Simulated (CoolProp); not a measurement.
The fluid at 414.23 K and 0.132 MPa flows at 1.5 m/s in a round tube of 2 mm bore and 15 µm roughness, fully developed (64/Re and Nu = 3.66 if laminar; Colebrook and Gnielinski if turbulent). The same conditions are run with several fluids, on thermodynamics alone (safety and materials aside).

Values from CoolProp's reference Helmholtz-energy equation of state of each fluid (c-C4F8 (RC318): Platzer 1990; oxygen: Schmidt 1985; R1234ze(E): Thol 2016; R404A: Lemmon 2003). The equations of Platzer and Polt are older, rougher fits. Blends and air are pseudo-pure fits.

```
fluid           Reynolds number  Darcy friction factor  pressure drop (Pa/m)  heat-transfer coefficient (W/(m² K))  mass flow (kg/h)
--------------  ---------------  ---------------------  --------------------  ------------------------------------  ----------------
c-C4F8 (RC318)             1460                 0.0439                   192                                  36.8             0.132
oxygen                      139                    [?]                   318                                  64.2               [?]
R1234ze(E)                  775                 0.0826                   205                                   [?]            0.0749
R404A                       676                 0.0947                   201                                  40.2               [?]
```

Q: Some entries are withheld; supply them.

A: 
- oxygen, Darcy friction factor: 0.462
- oxygen, mass flow (kg/h): 0.0208
- R1234ze(E), heat-transfer coefficient (W/(m² K)): 42.8
- R404A, mass flow (kg/h): 0.0639

Above 300 K oxygen's equation is extrapolated.

Transport values come from each fluid's own correlations; those of c-C4F8 (RC318), R1234ze(E) are estimates that may be off by 10 % or more.
